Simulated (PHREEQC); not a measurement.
Part of a PHREEQC output (ion-association model, wateq4f.dat) (species under 1e-09 mol/kgw left out):

```
Initial solution 1.

-----------------------------Solution composition------------------------------

	Elements           Molality       Moles

	Ag                4.200e-04   4.200e-04
	Br                4.100e-02   4.100e-02
	K                 4.100e-02   4.100e-02
	S(6)              2.100e-04   2.100e-04

----------------------------Description of solution----------------------------

                                       pH  =   6.992      Charge balance
                                       pe  =   4.000
                        Activity of water  =   0.999
                 Ionic strength (mol/kgw)  =   4.141e-02
                       Mass of water (kg)  =   1.000e+00
                 Total alkalinity (eq/kg)  =   1.022e-17
                       Temperature (°C)  =  25.00
                  Electrical balance (eq)  =  -1.436e-15
 Percent error, 100*(Cat-|An|)/(Cat+|An|)  =  -0.00
                               Iterations  =   9
                                  Total H  = 1.110124e+02
                                  Total O  = 5.550706e+01

----------------------------Distribution of species----------------------------

                                               Log       Log       Log    mole V
   Species          Molality    Activity  Molality  Activity     Gamma  cm³/mol

   OH-             1.192e-07   9.823e-08    -6.924    -7.008    -0.084     (0)
   H+              1.182e-07   1.018e-07    -6.928    -6.992    -0.065      0.00
   H2O             5.551e+01   9.986e-01     1.744    -0.001     0.000     18.07
Ag            4.200e-04
   AgBr3-2         2.532e-04   1.213e-04    -3.597    -3.916    -0.320     (0)
   AgBr2-          1.631e-04   1.357e-04    -3.787    -3.867    -0.080     (0)
   AgBr            3.692e-06   3.728e-06    -5.433    -5.429     0.004     (0)
   Ag+             7.765e-09   6.460e-09    -8.110    -8.190    -0.080     (0)
Br            4.100e-02
   Br-             3.991e-02   3.320e-02    -1.399    -1.479    -0.080     (0)
   AgBr3-2         2.532e-04   1.213e-04    -3.597    -3.916    -0.320     (0)
   AgBr2-          1.631e-04   1.357e-04    -3.787    -3.867    -0.080     (0)
   AgBr            3.692e-06   3.728e-06    -5.433    -5.429     0.004     (0)
K             4.100e-02
   K+              4.097e-02   3.381e-02    -1.387    -1.471    -0.083     (0)
   KSO4-           2.543e-05   2.134e-05    -4.595    -4.671    -0.076     (0)
S(6)          2.100e-04
   SO4-2           1.846e-04   8.981e-05    -3.734    -4.047    -0.313     (0)
   KSO4-           2.543e-05   2.134e-05    -4.595    -4.671    -0.076     (0)
   HSO4-           1.068e-09   8.887e-10    -8.971    -9.051    -0.080     (0)

------------------------------Saturation indices-------------------------------

  Phase               SI** log IAP   log K(298 K,   1 atm)

  Ag2O            -14.98     -2.40   12.58  Ag2O
  AgMetal           1.32    -12.19  -13.51  Ag
  Bromyrite         2.60     -9.67  -12.27  AgBr
  H2(g)           -21.98    -25.13   -3.15  H2
  H2O(g)           -1.51     -0.00    1.51  H2O
  O2(g)           -39.22    -42.11   -2.89  O2

**For a gas, SI = log10(fugacity). Fugacity = pressure * phi / 1 atm.
  For ideal gases, phi = 1.
```

### Question
What share of the Ag does its main species hold, and what mean charge does dissolved Ag carry?

### Answer
AgBr3-2 holds 60 % of the Ag; over all its species the charge per Ag is -1.59.

No solid was allowed to form. Examples of supersaturated solids here: Bromyrite. Others may be too. Rows of some solids may be left out of the saturation table. The pe isn't typed and stays at its default of 4, so the indices of metals, sulfur and redox gases mean little.
